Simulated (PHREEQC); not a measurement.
Part of a PHREEQC output (ion-association model, phreeqc.dat) (species under 1e-09 mol/kgw left out):

```
Initial solution 1.

-----------------------------Solution composition------------------------------

	Elements           Molality       Moles

	Cl                1.600e+00   1.600e+00
	K                 1.460e-01   1.460e-01
	N(-3)             1.600e+00   1.600e+00
	P                 7.300e-02   7.300e-02

----------------------------Description of solution----------------------------

                                       pH  =   7.538      Charge balance
                                       pe  =   4.000
    Specific Conductance (µS/cm,  20°C)  = 124492
                        Density (g/cm³)  =   1.03168
                               Volume (L)  =   1.06458
                        Activity of water  =   0.942
                 Ionic strength (mol/kgw)  =   1.801e+00
                       Mass of water (kg)  =   1.000e+00
                 Total alkalinity (eq/kg)  =   7.300e-02
                       Temperature (°C)  =  20.00
                  Electrical balance (eq)  =   4.490e-14
 Percent error, 100*(Cat-|An|)/(Cat+|An|)  =   0.00
                               Iterations  =   7
                                  Total H  = 1.174854e+02
                                  Total O  = 5.579822e+01

----------------------------Distribution of species----------------------------

                                               Log       Log       Log    mole V
   Species          Molality    Activity  Molality  Activity     Gamma  cm³/mol

   OH-             4.121e-07   2.227e-07    -6.385    -6.652    -0.267     -1.19
   H+              3.968e-08   2.896e-08    -7.401    -7.538    -0.137      0.00
   H2O             5.551e+01   9.419e-01     1.744    -0.026     0.000     18.05
Cl            1.600e+00
   Cl-             1.600e+00   9.404e-01     0.204    -0.027    -0.231     19.05
K             1.460e-01
   K+              1.437e-01   8.263e-02    -0.843    -1.083    -0.240     10.11
   KHPO4-          2.313e-03   1.456e-03    -2.636    -2.837    -0.201     41.57
N(-3)         1.600e+00
   NH4+            1.593e+00   7.568e-01     0.202    -0.121    -0.323     18.58
   NH3             6.868e-03   1.040e-02    -2.163    -1.983     0.180     24.19
P             7.300e-02
   HPO4-2          6.378e-02   9.036e-03    -1.195    -2.044    -0.849     11.58
   H2PO4-          6.890e-03   4.336e-03    -2.162    -2.363    -0.201     36.40
   KHPO4-          2.313e-03   1.456e-03    -2.636    -2.837    -0.201     41.57
   PO4-3           2.080e-05   1.271e-07    -4.682    -6.896    -2.214    -13.84
   H3PO4           1.149e-08   1.740e-08    -7.940    -7.760     0.180     47.12

------------------------------Saturation indices-------------------------------

  Phase               SI** log IAP   log K(293 K,   1 atm)

  H2(g)           -23.12    -26.20   -3.09  H2
  H2O(g)           -1.66     -0.03    1.63  H2O
  NH3(g)           -3.89     -1.98    1.90  NH3
  O2(g)           -38.81    -41.66   -2.85  O2
  Sylvite          -1.98     -1.11    0.87  KCl

**For a gas, SI = log10(fugacity). Fugacity = pressure * phi / 1 atm.
  For ideal gases, phi = 1.
```

Problem. What share of the K does its main species hold, and what mean charge does dissolved K carry?

Solution. K+ holds 98 % of the K; over all its species the charge per K is 0.97.

Precipitation was switched off in this run. The ionic strength is past about 0.7 mol/kgw, beyond the range of this activity model, so the values are rough. Species that the database lacks are ignored. Rows of some solids may be left out of the saturation table. The pe isn't typed and stays at its default of 4, so the indices of metals, sulfur and redox gases mean little.
